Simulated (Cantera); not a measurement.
A Cantera script and what it prints.

```python
import numpy as np
import cantera as ct

gas_names = """
    Li O H2O
""".split()
cond_names = """
    LiOH(s) LiOH(L)
""".split()


def load(file, names, dense=False):
    # The tables refer to 1 bar. Condensed volumes are neglected.
    table = {s.name: s for s in ct.Species.list_from_file(file)}
    out = []
    for n in names:
        d = dict(table[n].input_data)
        d["thermo"] = dict(d["thermo"], **{"reference-pressure": 1e5})
        if dense:
            d["equation-of-state"] = {"model": "constant-volume", "density": "1e6 g/cm^3"}
        out.append(ct.Species.from_dict(d))
    return out


species = {s.name: s for s in load("nasa_gas.yaml", gas_names) + load("nasa_condensed.yaml", cond_names)}
# Each term lists the table entries of one substance; the one whose range holds T is used.
reactions = {
    '2 Li(g) + O(g) + H2O(g) = 2 LiOH':
        [(-2, ['Li']), (-1, ['O']), (-1, ['H2O']), (2, ['LiOH(s)', 'LiOH(L)'])],
}


def pick(names, T):
    return next(species[n] for n in names if species[n].thermo.min_temp <= T <= species[n].thermo.max_temp)


results = []
for label, terms in reactions.items():
    print(label)
    print("     T/K   dH/kJ  dS/(J/K)   dG/kJ   log10 K")
    for T in [300, 1400, 1500, 1600, 1700, 1800, 1900]:
        used = [(nu, pick(names, T)) for nu, names in terms]
        dH = sum(nu * s.thermo.h(T) for nu, s in used) / 1e6
        dS = sum(nu * s.thermo.s(T) for nu, s in used) / 1e3
        dG = dH - T * dS / 1e3
        logK = -dG * 1e6 / (ct.gas_constant * T * np.log(10))
        results.append((label, T, dH, dS, dG, logK, [s.name for _, s in used]))
        print(f"{T:8g} {dH:8.1f} {dS:8.1f} {dG:8.1f} {logK:8.2f}")
```

It prints:

```
2 Li(g) + O(g) + H2O(g) = 2 LiOH
     T/K   dH/kJ  dS/(J/K)   dG/kJ   log10 K
     300  -1295.8   -541.6  -1133.4   197.33
    1400  -1195.5   -417.6   -610.8    22.79
    1500  -1189.0   -413.1   -569.3    19.82
    1600  -1182.6   -409.0   -528.2    17.24
    1700  -1176.3   -405.2   -487.5    14.98
    1800  -1170.1   -401.6   -447.2    12.98
    1900  -1163.9   -398.3   -407.2    11.19
```

Standard-state values (1 bar) from the NASA 1993 polynomials, evaluated with Cantera. Condensed species are held in their standard states even where they would react or evaporate.
